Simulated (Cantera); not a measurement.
Feed: 1 mol acetone, 0.092 mol NH₃, 2.6 mol N₂, held at 1.60 bar.

Method: chemical equilibrium by Gibbs-energy minimisation in Cantera with the NASA 1993 tables (ideal gas, pure condensed phases). Candidate condensed phases: C, C₆H₆, C₇H₈, C₈H₁₈, H₂O; 136 gas species. The feed counts by its element totals alone. Rates play no part. All values below are at 2125 °C.

Base state: H₂ 0.441, N₂ 0.376, CO 0.147, HCN 0.0221, H 0.00827, C₂H₂ (acetylene) 0.00305, HNC 0.00229, CH₄ 5.55e-5 (mole fractions); condensed: C(graphite).

What changes in the equilibrium state with this change: N₂ from 2.6 to 0.19 mol?


```tsv
species	before	after
H₂	0.441	0.698
CO	0.147	0.227
N₂	0.376	0.0482
HCN	0.0221	0.00995
H	0.00827	0.0104
C₂N₂	1.54e-5	1.98e-6
CN	2.07e-5	7.39e-6
CH₄	5.55e-5	0.000139
HNC	0.00229	0.00103
C(graphite), mol	1.79	1.91
```
